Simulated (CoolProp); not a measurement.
The fluid at 293.15 K and 1.42 MPa flows at 1.3 m/s in a round tube of 25 mm bore and 15 µm roughness, fully developed (64/Re and Nu = 3.66 if laminar; Colebrook and Gnielinski if turbulent). The same conditions are run with several fluids, on thermodynamics alone (safety and materials aside).

Computed with CoolProp (reference Helmholtz-energy equation of state of each fluid (propane: Lemmon 2009; ethanol: Schroeder 2014; n-dodecane: Lemmon 2004; C3F8 (R218): Lemmon 2006; methanol: de Reuck 1993)).

```tsv
fluid	Reynolds number	Darcy friction factor	pressure drop (Pa/m)	heat-transfer coefficient (W/(m² K))	mass flow (kg/h)
propane	158000	0.0197	335	2600	1150
ethanol	___	0.0268	716	1510	1820
n-dodecane	16100	0.0285	722	1080	1720
C3F8 (R218)	238000	0.0191	___	___	___
methanol	43600	___	626	2540	1820
```

### Question
What belongs in the gaps?

### Answer

- ethanol, Reynolds number: 21300
- C3F8 (R218), pressure drop (Pa/m): 877
- C3F8 (R218), heat-transfer coefficient (W/(m² K)): 2310
- C3F8 (R218), mass flow (kg/h): 3130
- methanol, Darcy friction factor: 0.0234

Transport values come from each fluid's own correlations; those of C3F8 (R218) are estimates that may be off by 10 % or more.
